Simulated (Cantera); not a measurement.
**Reactions in the system F-H-Mg-S**

Standard-state values (1 bar) from the NASA 1993 polynomials, evaluated with Cantera. Values are per mole of reaction as written; species without (g) are pure solids or liquids, kept so even where they would boil at 1 bar.

3 Mg(g) + SF6(g) + 2 H(g) ⇌ H2S(g) + 3 MgF2

```
T (K)  ΔH° (kJ)  ΔS° (J/K)  ΔG° (kJ)  log10 K
-----  --------  ---------  --------  -------
498     -3046.0     -579.0   -2757.7   289.24
573     -3044.2     -575.7   -2714.3   247.44
648     -3042.3     -572.6   -2671.3   215.33
723     -3040.3     -569.7   -2628.4   189.89
798     -3038.2     -566.9   -2585.8   169.26
873     -3035.9     -564.2   -2543.4   152.18
948     -3033.5     -561.5   -2501.2   137.81
1023    -3031.0     -559.0   -2459.2   125.56
```

MgF2 + H2(g) ⇌ Mg(g) + 2 HF(g)

```json
[
 {"T (K)": "498", "ΔH° (kJ)": "722.7", "ΔS° (J/K)": "299.3", "ΔG° (kJ)": "573.6", "log10 K": "-60.16"},
 {"T (K)": "573", "ΔH° (kJ)": "720.9", "ΔS° (J/K)": "295.9", "ΔG° (kJ)": "551.3", "log10 K": "-50.26"},
 {"T (K)": "648", "ΔH° (kJ)": "719.0", "ΔS° (J/K)": "292.8", "ΔG° (kJ)": "529.2", "log10 K": "-42.66"},
 {"T (K)": "723", "ΔH° (kJ)": "717.0", "ΔS° (J/K)": "289.9", "ΔG° (kJ)": "507.4", "log10 K": "-36.66"},
 {"T (K)": "798", "ΔH° (kJ)": "714.9", "ΔS° (J/K)": "287.1", "ΔG° (kJ)": "485.7", "log10 K": "-31.79"},
 {"T (K)": "873", "ΔH° (kJ)": "712.7", "ΔS° (J/K)": "284.6", "ΔG° (kJ)": "464.3", "log10 K": "-27.78"},
 {"T (K)": "948", "ΔH° (kJ)": "710.5", "ΔS° (J/K)": "282.2", "ΔG° (kJ)": "443.0", "log10 K": "-24.41"},
 {"T (K)": "1023", "ΔH° (kJ)": "708.3", "ΔS° (J/K)": "279.9", "ΔG° (kJ)": "422.0", "log10 K": "-21.55"}
]
```
